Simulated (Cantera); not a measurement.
Charge: 1 mol Si2H6, a varied amount of N2O, at 13.3 mbar.

Method: chemical equilibrium by Gibbs-energy minimisation in Cantera with the NASA 1993 tables (ideal gas, pure condensed phases). Candidate condensed phases: H2O, Si, SiO2, Si2N2O, Si3N4; 35 gas species. The feed counts by its element totals alone. Mutual solubility and eutectic melting of coexisting phases are not modelled. The tables hold silica as quartz up to 1696 K and as liquid above; real silica turns to tridymite and cristobalite and melts near 1996 K. Rates play no part.

Stable condensed phases, one row left out:

```
T in °C \ n(N2O) in mol
         1.3 2.6 3.9 5.2 6.5 7.8 9.1  10
   1702    A   B   B   B   B   B   B   B
   1652    A   B   B   B   B   B   B   B
   1602    A   B   B   B   B   B   B   B
   1502    C   B   B   B   B   B   B   B
   1452    C   D   B   B   B   B   B   B
   1402    D   D   B   B   B   B   B   B
   1352    D   D   B   B   B   B   B   B
   1302    D   D   D   B   B   B   B   B
   1252    D   D   D   B   B   B   B   B
   1202    D   D   D   B   B   B   B   B
   1152    D   D   D   B   B   B   B   B
   1102    D   D   D   B   B   B   B   B
```

A: Si; B: SiO2; C: Si2N2O; D: SiO2 + Si2N2O.

Problem. Give the row for 1552 °C.

Solution. 1.3: Si + Si2N2O; 2.6: SiO2; 3.9: SiO2; 5.2: SiO2; 6.5: SiO2; 7.8: SiO2; 9.1: SiO2; 10: SiO2.
